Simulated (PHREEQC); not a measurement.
# Polishing slurry liquid (model solution)

Make-up at 25 °C: 0.16 mol/kgw K2CO3, 0.0017 mol/kgw H4SiO4 and 0.00031 mol/kgw CO2. Closed to the air; pH follows from the charge balance.

Model: ion-association model, phreeqc.dat, run in PHREEQC.

Problem. Give the saturation index SI = log(IAP/K) of Chalcedony (SiO2), Quartz (SiO2), SiO2(a) (SiO2), before anything precipitates. Which could form?

Solution. Chalcedony -0.89; Quartz -0.46; SiO2(a) -1.73. All of them are undersaturated. (pH 11.30.)
